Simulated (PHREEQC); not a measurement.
PHREEQC input (ion-association model, wateq4f.dat):

```
SOLUTION 1
  temp 25
  units mol/kgw
  pH 7 charge
  N(-3) 0.0015
  C(4) 0.24
  Na 0.48
END
```

Output (species under 1e-08 mol/kgw left out):

```
Initial solution 1.

-----------------------------Solution composition------------------------------

	Elements           Molality       Moles

	C(4)              2.400e-01   2.400e-01
	N(-3)             1.500e-03   1.500e-03
	Na                4.800e-01   4.800e-01

----------------------------Description of solution----------------------------

                                       pH  =  11.343      Charge balance
                                       pe  =   4.000
                        Activity of water  =   0.990
                 Ionic strength (mol/kgw)  =   4.299e-01
                       Mass of water (kg)  =   1.000e+00
                 Total alkalinity (eq/kg)  =   4.815e-01
                       Total CO2 (mol/kg)  =   2.400e-01
                       Temperature (°C)  =  25.00
                  Electrical balance (eq)  =   3.310e-10
 Percent error, 100*(Cat-|An|)/(Cat+|An|)  =   0.00
                               Iterations  =   9
                                  Total H  = 1.110237e+02
                                  Total O  = 5.622960e+01

----------------------------Distribution of species----------------------------

                                               Log       Log       Log    mole V
   Species          Molality    Activity  Molality  Activity     Gamma  cm³/mol

   OH-             3.388e-03   2.184e-03    -2.470    -2.661    -0.191     (0)
   H2O             5.551e+01   9.901e-01     1.744    -0.004     0.000     18.07
C(4)          2.400e-01
   NaCO3-          1.432e-01   1.003e-01    -0.844    -0.999    -0.155     (0)
   CO3-2           9.339e-02   2.248e-02    -1.030    -1.648    -0.618     (0)
   HCO3-           3.106e-03   2.176e-03    -2.508    -2.662    -0.155     (0)
   NaHCO3          2.656e-04   2.932e-04    -3.576    -3.533     0.043     (0)
   CO2             2.031e-08   2.242e-08    -7.692    -7.649     0.043     (0)
N(-3)         1.500e-03
   NH3             1.484e-03   1.484e-03    -2.829    -2.829     0.000     (0)
   NH4+            1.617e-05   1.182e-05    -4.791    -4.928    -0.136     (0)
Na            4.800e-01
   Na+             3.365e-01   2.397e-01    -0.473    -0.620    -0.147     (0)
   NaCO3-          1.432e-01   1.003e-01    -0.844    -0.999    -0.155     (0)
   NaHCO3          2.656e-04   2.932e-04    -3.576    -3.533     0.043     (0)

------------------------------Saturation indices-------------------------------

  Phase               SI** log IAP   log K(298 K,   1 atm)

  CO2(g)           -6.18     -7.65   -1.47  CO2
  H2(g)           -30.69    -33.84   -3.15  H2
  H2O(g)           -1.51     -0.00    1.51  H2O
  Nahcolite        -2.73     -3.28   -0.55  NaHCO3
  Natron           -1.62     -2.93   -1.31  Na2CO3:10H2O
  NH3(g)           -4.60     -2.83    1.77  NH3
  O2(g)           -21.82    -24.72   -2.89  O2
  Thermonatrite    -3.02     -2.89    0.12  Na2CO3:H2O
  Trona            -5.39     -6.18   -0.80  NaHCO3:Na2CO3:2H2O

**For a gas, SI = log10(fugacity). Fugacity = pressure * phi / 1 atm.
  For ideal gases, phi = 1.
```

No solid was allowed to form. Rows of some solids may be left out of the saturation table. The pe isn't typed and stays at its default of 4, so the indices of metals, sulfur and redox gases mean little.
